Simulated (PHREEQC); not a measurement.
PHREEQC input (ion-association model, phreeqc.dat):

```
SOLUTION 1
  temp 25
  pressure 100
  units mol/kgw
  pH 7 charge
  C(4) 0.16
  K 0.32
  N(5) 0.048
  Al 0.016
END
```

Output (species under 1e-08 mol/kgw left out):

```
Initial solution 1.

-----------------------------Solution composition------------------------------

	Elements           Molality       Moles

	Al                1.600e-02   1.600e-02
	C(4)              1.600e-01   1.600e-01
	K                 3.200e-01   3.200e-01
	N(5)              4.800e-02   4.800e-02

----------------------------Description of solution----------------------------

                                       pH  =   9.996      Charge balance
                                       pe  =   4.000
    Specific Conductance (µS/cm,  25°C)  = 29136
                        Density (g/cm³)  =   1.02197
                               Volume (L)  =   1.00460
                        Activity of water  =   0.991
                 Ionic strength (mol/kgw)  =   4.158e-01
                       Mass of water (kg)  =   1.000e+00
                 Total alkalinity (eq/kg)  =   3.200e-01
                       Total CO2 (mol/kg)  =   1.600e-01
                       Temperature (°C)  =  25.00
                           Pressure (atm)  = 100.00
                  Electrical balance (eq)  =  -1.698e-10
 Percent error, 100*(Cat-|An|)/(Cat+|An|)  =  -0.00
                               Iterations  =   8
                                  Total H  = 1.111407e+02
                                  Total O  = 5.619437e+01

----------------------------Distribution of species----------------------------

                                               Log       Log       Log    mole V
   Species          Molality    Activity  Molality  Activity     Gamma  cm³/mol

   OH-             1.664e-04   1.079e-04    -3.779    -3.967    -0.188     -2.73
   H2O             5.551e+01   9.907e-01     1.744    -0.004     0.000     17.99
Al            1.600e-02
   Al(OH)4-        1.600e-02   1.088e-02    -1.796    -1.963    -0.168     (0)
   Al(OH)3         4.972e-07   5.472e-07    -6.303    -6.262     0.042     (0)
C(4)          1.600e-01
   CO3-2           9.584e-02   2.349e-02    -1.018    -1.629    -0.611     -1.93
   HCO3-           6.415e-02   4.513e-02    -1.193    -1.345    -0.153     26.30
   CO2             8.461e-06   9.311e-06    -5.073    -5.031     0.042     34.39
K             3.200e-01
   K+              3.200e-01   2.106e-01    -0.495    -0.677    -0.182      9.82
N(5)          4.800e-02
   NO3-            4.800e-02   3.028e-02    -1.319    -1.519    -0.200     29.96

------------------------------Saturation indices-------------------------------

  Phase               SI** log IAP   log K(298 K, 100 atm)

  Al(OH)3(a)       -0.12     10.65   10.77  Al(OH)3
  CO2(g)           -3.50     -5.03   -1.53  CO2
  Gibbsite          2.51     10.65    8.14  Al(OH)3
  H2(g)           -28.04    -31.19   -3.15  H2
  H2O(g)           -1.48     -0.00    1.47  H2O
  O2(g)           -27.15    -30.10   -2.95  O2

**For a gas, SI = log10(fugacity). Fugacity = pressure * phi / 1 atm.
  For ideal gases, phi = 1.
```

This is a speciation only: nothing precipitates in the calculation. The solution is supersaturated, for example in Gibbsite (slow to form), so a real one may precipitate; this is no full list. Species that the database lacks are ignored. Under pressure, the constants of complexes without a molar volume in the database are unreliable. Rows of some solids may be left out of the saturation table. The pe isn't typed and stays at its default of 4, so the indices of metals, sulfur and redox gases mean little. The printed conductance leaves out ions that have no diffusion coefficient in the database. Solids without a molar volume get a wrong pressure term in the table.
